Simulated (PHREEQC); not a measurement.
**Ultrapure water in contact with air or piping**

Synthetic water in mg/kgw, 32 °C, pH 6.32, pe 11.8:

```json
[
 {"constituent": "Na", "mg/kgw": "0.0659"},
 {"constituent": "K", "mg/kgw": "0.0662"},
 {"constituent": "Ca", "mg/kgw": "0.214"},
 {"constituent": "Mg", "mg/kgw": "0.0142"},
 {"constituent": "Cl", "mg/kgw": "0.207"},
 {"constituent": "S(6) as SO4", "mg/kgw": "0.151"},
 {"constituent": "Alkalinity as HCO3", "mg/kgw": "0.401"},
 {"constituent": "Sr", "mg/kgw": "0.0118"},
 {"constituent": "Cd", "mg/kgw": "0.0093"},
 {"constituent": "Si as SiO2", "mg/kgw": "0.0179"},
 {"constituent": "Ni", "mg/kgw": "0.000275"}
]
```

Valence states are taken as typed.

All values are PHREEQC results (ion-association model, wateq4f.dat), not measurements.

Give the saturation index SI = log(IAP/K) of SiO2(a) (SiO2), Chalcedony (SiO2), before anything precipitates. Which could form?

SiO2(a) -3.87; Chalcedony -3.05. All of them are undersaturated. (pH 6.32.)

A positive SI says that a solid can form, not how fast.
